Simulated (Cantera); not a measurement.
Cantera with NASA thermochemical tables; ideal gases at 1 bar, condensed phases pure. Values are per mole of reaction as written; species without (g) are pure solids or liquids, kept so even where they would boil at 1 bar. TiO: taken at fixed stoichiometry.

6 Cl2(g) + 7 TiO = 3 TiCl4(g) + Ti4O7

```json
[
 {"T (K)": "300", "ΔH° (kJ)": "-1895.4", "ΔS° (J/K)": "-318.4", "ΔG° (kJ)": "-1799.8", "log10 K": "313.38"},
 {"T (K)": "423", "ΔH° (kJ)": "(withheld)", "ΔS° (J/K)": "(withheld)", "ΔG° (kJ)": "(withheld)", "log10 K": "(withheld)"},
 {"T (K)": "433", "ΔH° (kJ)": "-1893.5", "ΔS° (J/K)": "-313.4", "ΔG° (kJ)": "-1757.8", "log10 K": "212.05"},
 {"T (K)": "443", "ΔH° (kJ)": "-1893.4", "ΔS° (J/K)": "-313.0", "ΔG° (kJ)": "-1754.7", "log10 K": "206.90"},
 {"T (K)": "453", "ΔH° (kJ)": "(withheld)", "ΔS° (J/K)": "(withheld)", "ΔG° (kJ)": "(withheld)", "log10 K": "(withheld)"},
 {"T (K)": "463", "ΔH° (kJ)": "-1893.1", "ΔS° (J/K)": "-312.4", "ΔG° (kJ)": "-1748.5", "log10 K": "197.25"},
 {"T (K)": "473", "ΔH° (kJ)": "-1893.0", "ΔS° (J/K)": "-312.1", "ΔG° (kJ)": "-1745.3", "log10 K": "192.74"},
 {"T (K)": "483", "ΔH° (kJ)": "-1892.8", "ΔS° (J/K)": "-311.8", "ΔG° (kJ)": "-1742.2", "log10 K": "188.41"},
 {"T (K)": "493", "ΔH° (kJ)": "-1892.7", "ΔS° (J/K)": "-311.5", "ΔG° (kJ)": "-1739.1", "log10 K": "184.26"},
 {"T (K)": "503", "ΔH° (kJ)": "-1892.5", "ΔS° (J/K)": "-311.2", "ΔG° (kJ)": "-1736.0", "log10 K": "180.27"},
 {"T (K)": "513", "ΔH° (kJ)": "-1892.4", "ΔS° (J/K)": "-311.0", "ΔG° (kJ)": "-1732.9", "log10 K": "176.44"}
]
```

Q: Some entries are withheld; supply them.

A: 
- 423, ΔH° (kJ): -1893.7
- 423, ΔS° (J/K): -313.7
- 423, ΔG° (kJ): -1761.0
- 423, log10 K: 217.45
- 453, ΔH° (kJ): -1893.2
- 453, ΔS° (J/K): -312.7
- 453, ΔG° (kJ): -1751.6
- 453, log10 K: 201.97
